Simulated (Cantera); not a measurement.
An adiabatic, constant-pressure homogeneous reactor starts with C₂H₄ : O₂ : N₂ = 1 : 3.33 : 12.5 (molar parts), equivalence ratio 0.90, at 1400 K and 25.7 atm.

Cantera simulation using GRI-Mech 3.0 (53 species, 325 reactions); the numbers are that mechanism's predictions, not measurements. GRI-Mech 3.0 was tuned for natural gas; its chemistry of ethylene as a main component is partial and can be far from experiment. The pressure lies above the range GRI-Mech 3.0 was tuned for (to about 10 atm).

x: mole fraction; the columns are a selection and need not sum to one.

| t (s) | T (K) | x C₂H₄ | x O₂ | x NO₂ | x H₂O | x HCO | x C₂H₂ |
|---|---|---|---|---|---|---|---|
| 5.00e-6 | 1400 | 0.0594 | 0.198 | <1e-12 | 2.36e-8 | 4.68e-11 | 1.14e-6 |
| 2.37e-5 | 2899 | <1e-12 | ___ | ___ | 0.0998 | ___ | <1e-12 |
| 0.000112 | 2966 | <1e-12 | 0.0266 | 1.23e-5 | 0.103 | 1.24e-7 | <1e-12 |
| 0.000531 | 2960 | <1e-12 | 0.0251 | 1.57e-5 | 0.104 | 1.23e-7 | <1e-12 |
| 0.00252 | 2960 | <1e-12 | 0.0251 | 1.57e-5 | 0.104 | 1.23e-7 | <1e-12 |
| 0.0119 | 2960 | <1e-12 | 0.0251 | 1.57e-5 | 0.104 | 1.23e-7 | <1e-12 |
| 0.0565 | 2960 | <1e-12 | 0.0251 | 1.57e-5 | 0.104 | 1.23e-7 | <1e-12 |
| 0.267 | 2960 | <1e-12 | 0.0251 | 1.57e-5 | 0.104 | 1.23e-7 | <1e-12 |
| 1.27 | 2960 | <1e-12 | 0.0251 | 1.57e-5 | 0.104 | 1.23e-7 | <1e-12 |
| 6.00 | 2960 | <1e-12 | 0.0251 | 1.57e-5 | 0.104 | 1.23e-7 | <1e-12 |

Task: Complete the blanks.

Result: 
- 2.37e-5, x O₂: 0.0353
- 2.37e-5, x NO₂: 5.68e-7
- 2.37e-5, x HCO: 2.23e-7
